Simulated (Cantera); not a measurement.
Mixture: C₂H₄ : O₂ : N₂ = 1 : 2.73 : 10.3 (molar parts), equivalence ratio 1.1, at 42000 Pa, adiabatic and at constant volume. Ignition delay is the time to a rise of 400 K.

Detailed kinetics in Cantera: GRI-Mech 3.0 (53 species, 325 reactions). GRI-Mech 3.0 was tuned for natural gas; its chemistry of ethylene as a main component is partial and can be far from experiment.

Problem. Predict: delay at 1050 K; delay at 1200 K; delay at 1350 K; delay at 1500 K; delay at 1650 K; apparent activation energy between 1575 and 1725 K.

Solution. 
```json
{
 "delay at 1050 K": "25.9 ms",
 "delay at 1200 K": "0.492 ms",
 "delay at 1350 K": "0.137 ms",
 "delay at 1500 K": "66.4 µs",
 "delay at 1650 K": "39.0 µs",
 "apparent activation energy between 1575 and 1725 K": "71 kJ/mol"
}
```
